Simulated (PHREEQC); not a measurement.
PHREEQC input (ion-association model, phreeqc.dat):

```
SOLUTION 1
  temp 20
  units mol/kgw
  pH 7 charge
  F 0.059
  Si 0.006
  B 0.0029
  S(6) 4.4e-05
END
```

Output (species under 1e-08 mol/kgw left out):

```
Initial solution 1.

-----------------------------Solution composition------------------------------

	Elements           Molality       Moles

	B                 2.900e-03   2.900e-03
	F                 5.900e-02   5.900e-02
	S(6)              4.400e-05   4.400e-05
	Si                6.000e-03   6.000e-03

----------------------------Description of solution----------------------------

                                       pH  =   1.858      Charge balance
                                       pe  =   4.000
    Specific Conductance (µS/cm,  20°C)  = 4434
                        Density (g/cm³)  =   0.99916
                               Volume (L)  =   1.00219
                        Activity of water  =   0.999
                 Ionic strength (mol/kgw)  =   2.165e-02
                       Mass of water (kg)  =   1.000e+00
                 Total alkalinity (eq/kg)  =  -5.909e-02
                       Temperature (°C)  =  20.00
                  Electrical balance (eq)  =  -3.120e-13
 Percent error, 100*(Cat-|An|)/(Cat+|An|)  =  -0.00
                               Iterations  =  12
                                  Total H  = 1.110393e+02
                                  Total O  = 5.550662e+01

----------------------------Distribution of species----------------------------

                                               Log       Log       Log    mole V
   Species          Molality    Activity  Molality  Activity     Gamma  cm³/mol

   H+              1.562e-02   1.386e-02    -1.806    -1.858    -0.052      0.00
   H2O             5.551e+01   9.994e-01     1.744    -0.000     0.000     18.05
B             2.900e-03
   BF4-            2.767e-03   2.401e-03    -2.558    -2.620    -0.062     (0)
   BF3OH-          8.412e-05   7.300e-05    -4.075    -4.137    -0.062     (0)
   H3BO3           3.984e-05   4.004e-05    -4.400    -4.398     0.002     38.83
   BF2(OH)2-       8.714e-06   7.562e-06    -5.060    -5.121    -0.062     (0)
   BF(OH)3-        1.007e-08   8.739e-09    -7.997    -8.059    -0.062     (0)
F             5.900e-02
   HF              1.094e-02   1.100e-02    -1.961    -1.959     0.002     12.26
   SiF6-2          5.999e-03   3.453e-03    -2.222    -2.462    -0.240     42.64
   BF4-            2.767e-03   2.401e-03    -2.558    -2.620    -0.062     (0)
   F-              6.696e-04   5.783e-04    -3.174    -3.238    -0.064     -1.28
   BF3OH-          8.412e-05   7.300e-05    -4.075    -4.137    -0.062     (0)
   HF2-            2.697e-05   2.340e-05    -4.569    -4.631    -0.062     21.91
   BF2(OH)2-       8.714e-06   7.562e-06    -5.060    -5.121    -0.062     (0)
   BF(OH)3-        1.007e-08   8.739e-09    -7.997    -8.059    -0.062     (0)
S(6)          4.400e-05
   SO4-2           2.442e-05   1.403e-05    -4.612    -4.853    -0.241     14.21
   HSO4-           1.958e-05   1.699e-05    -4.708    -4.770    -0.062     40.01
Si            6.000e-03
   SiF6-2          5.999e-03   3.453e-03    -2.222    -2.462    -0.240     42.64
   H4SiO4          1.027e-06   1.032e-06    -5.988    -5.986     0.002     52.53

------------------------------Saturation indices-------------------------------

  Phase               SI** log IAP   log K(293 K,   1 atm)

  Chalcedony       -2.38     -5.99   -3.61  SiO2
  H2(g)           -11.76    -14.84   -3.09  H2
  H2O(g)           -1.63     -0.00    1.63  H2O
  O2(g)           -61.48    -64.33   -2.85  O2
  Quartz           -1.93     -5.99   -4.06  SiO2
  SiO2(a)          -3.23     -5.99   -2.75  SiO2

**For a gas, SI = log10(fugacity). Fugacity = pressure * phi / 1 atm.
  For ideal gases, phi = 1.
```

Precipitation was switched off in this run. Species that the database lacks are ignored. SiF6-2 is the database's only silicon fluoride. Real BF4- forms and hydrolyses slowly; the run takes it at equilibrium. Rows of some solids may be left out of the saturation table. The pe isn't typed and stays at its default of 4, so the indices of metals, sulfur and redox gases mean little. The printed conductance leaves out ions that have no diffusion coefficient in the database.
